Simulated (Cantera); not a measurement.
Input: 1 mol SiC, 0.68 mol CO₂, 56 mol N₂, equilibrated at 0.140 Pa.

These are equilibrium values from Cantera (NASA tables, ideal gas, pure condensed phases), not measurements of a reactor. Candidate condensed phases: C, Si, SiC, SiO₂, Si₂N₂O, Si₃N₄; 34 gas species. N₂ is the only nitrogen source here; it is nearly inert below about 1500 K, so the nitride shown seldom forms there in practice. Mutual solubility and eutectic melting of coexisting phases are not modelled. Equilibrium is a limit: real reactors are often held back by kinetics, nucleation or transport.

Question: Which condensed phases are stable at each of these points (T (K)): 1175, 1225, 1275, 1325, 1375, 1425, 1475, 1525, 1575, 1625, 1675, 1725?

Answer: 
```tsv
T (K)	condensed phases	Si condensed (%)
1175	SiC(s) + Si₂N₂O(s)	99.7
1225	SiC(s) + Si₂N₂O(s)	97.1
1275	SiC(s) + Si₂N₂O(s)	77.9
1325	SiC(s)	66.0
1375	SiC(s)	65.9
1425	SiC(s)	65.7
1475	SiC(s)	64.9
1525	SiC(s)	62.4
1575	SiC(s)	55.7
1625	SiC(s)	44.2
1675	SiC(s)	34.8
1725	C(graphite) + SiC(s)	26.8
```

From 1175 K to 1275 K the condensed part is SiC(s) + Si₂N₂O(s). From 1325 K to 1675 K the condensed part is SiC(s). At 1725 K the condensed part is C(graphite) + SiC(s).
